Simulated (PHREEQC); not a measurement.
PHREEQC input (ion-association model, phreeqc.dat):

```
SOLUTION 1
  temp 25
  units mmol/kgw
  pH 7 charge
  S(6) 1.528
  Cl 0.88
  Li 0.88
  Fe(3) 0.112
  C(4) 1 CO2(g) -3.4
END
```

Output:

```
Initial solution 1.

-----------------------------Solution composition------------------------------

	Elements           Molality       Moles

	C(4)              1.353e-05   1.353e-05  Equilibrium with CO2(g)
	Cl                8.800e-04   8.800e-04
	Fe(3)             1.120e-04   1.120e-04
	Li                8.800e-04   8.800e-04
	S(6)              1.528e-03   1.528e-03

----------------------------Description of solution----------------------------

                                       pH  =   2.627      Charge balance
                                       pe  =   4.000
    Specific Conductance (µS/cm,  25°C)  = 1122
                        Density (g/cm³)  =   0.99719
                               Volume (L)  =   1.00301
                        Activity of water  =   1.000
                 Ionic strength (mol/kgw)  =   4.846e-03
                       Mass of water (kg)  =   1.000e+00
                 Total alkalinity (eq/kg)  =  -2.944e-03
                       Total CO2 (mol/kg)  =   1.353e-05
                       Temperature (°C)  =  25.00
                  Electrical balance (eq)  =  -3.036e-18
 Percent error, 100*(Cat-|An|)/(Cat+|An|)  =  -0.00
                               Iterations  =  11
                                  Total H  = 1.110152e+02
                                  Total O  = 5.551239e+01

----------------------------Distribution of species----------------------------

                                               Log       Log       Log    mole V
   Species          Molality    Activity  Molality  Activity     Gamma  cm³/mol

   H+              2.524e-03   2.358e-03    -2.598    -2.627    -0.029      0.00
   OH-             4.629e-12   4.292e-12   -11.334   -11.367    -0.033     -4.07
   H2O             5.551e+01   9.999e-01     1.744    -0.000     0.000     18.07
C(4)          1.353e-05
   CO2             1.353e-05   1.355e-05    -4.869    -4.868     0.000     34.43
   HCO3-           2.748e-09   2.555e-09    -8.561    -8.593    -0.032     24.73
   (CO2)2          3.365e-12   3.368e-12   -11.473   -11.473     0.000     68.87
   CO3-2           6.798e-17   5.081e-17   -16.168   -16.294    -0.126     -5.13
Cl            8.800e-04
   Cl-             8.798e-04   8.160e-04    -3.056    -3.088    -0.033     18.11
   FeCl+2          2.172e-07   1.620e-07    -6.663    -6.791    -0.127     (0)
   FeCl2+          6.353e-10   5.903e-10    -9.197    -9.229    -0.032     (0)
   FeCl3           4.812e-14   4.817e-14   -13.318   -13.317     0.000     (0)
Fe(3)         1.120e-04
   FeSO4+          7.080e-05   6.579e-05    -4.150    -4.182    -0.032     (0)
   FeOH+2          2.413e-05   1.799e-05    -4.617    -4.745    -0.127     (0)
   Fe+3            1.210e-05   6.573e-06    -4.917    -5.182    -0.265     (0)
   Fe(OH)2+        2.717e-06   2.527e-06    -5.566    -5.597    -0.032     (0)
   Fe(SO4)2-       1.416e-06   1.314e-06    -5.849    -5.881    -0.032     (0)
   FeHSO4+2        5.602e-07   4.154e-07    -6.252    -6.381    -0.130     (0)
   FeCl+2          2.172e-07   1.620e-07    -6.663    -6.791    -0.127     (0)
   Fe2(OH)2+4      2.881e-08   8.715e-09    -7.540    -8.060    -0.519     (0)
   FeCl2+          6.353e-10   5.903e-10    -9.197    -9.229    -0.032     (0)
   Fe(OH)3         1.379e-10   1.380e-10    -9.861    -9.860     0.000     (0)
   Fe3(OH)4+5      2.979e-11   4.601e-12   -10.526   -11.337    -0.811     (0)
   FeCl3           4.812e-14   4.817e-14   -13.318   -13.317     0.000     (0)
   Fe(OH)4-        5.740e-17   5.337e-17   -16.241   -16.273    -0.032     (0)
H(0)          7.865e-17
   H2              3.932e-17   3.937e-17   -16.405   -16.405     0.000     28.61
Li            8.800e-04
   Li+             8.765e-04   8.157e-04    -3.057    -3.088    -0.031     -1.37
   LiSO4-          3.498e-06   3.250e-06    -5.456    -5.488    -0.032     (0)
O(0)          0.000e+00
   O2              0.000e+00   0.000e+00   -59.571   -59.570     0.000     30.40
S(6)          1.528e-03
   SO4-2           1.225e-03   9.129e-04    -2.912    -3.040    -0.128     14.66
   HSO4-           2.255e-04   2.093e-04    -3.647    -3.679    -0.032     40.31
   FeSO4+          7.080e-05   6.579e-05    -4.150    -4.182    -0.032     (0)
   LiSO4-          3.498e-06   3.250e-06    -5.456    -5.488    -0.032     (0)
   Fe(SO4)2-       1.416e-06   1.314e-06    -5.849    -5.881    -0.032     (0)
   FeHSO4+2        5.602e-07   4.154e-07    -6.252    -6.381    -0.130     (0)

------------------------------Saturation indices-------------------------------

  Phase               SI** log IAP   log K(298 K,   1 atm)

  CO2(g)           -3.40     -4.87   -1.47  CO2	 Pressure   0.0 atm, phi 1.000
  Fe(OH)3(a)       -2.19      2.70    4.89  Fe(OH)3
  Goethite          3.70      2.70   -1.00  FeOOH
  H2(g)           -13.30    -16.40   -3.10  H2
  H2O(g)           -1.50     -0.00    1.50  H2O
  Hematite          9.41      5.40   -4.01  Fe2O3
  O2(g)           -56.68    -59.57   -2.89  O2

**For a gas, SI = log10(fugacity). Fugacity = pressure * phi / 1 atm.
  For ideal gases, phi = 1.
```

No solid was allowed to form. The solution is supersaturated, for example in Hematite (slow to form), Goethite (slow to form), so a real one may precipitate; this is no full list. Complexes and solids missing from the database can't appear. Rows of some solids may be left out of the saturation table. The pe isn't typed and stays at its default of 4, so the indices of metals, sulfur and redox gases mean little. The printed conductance leaves out ions that have no diffusion coefficient in the database.
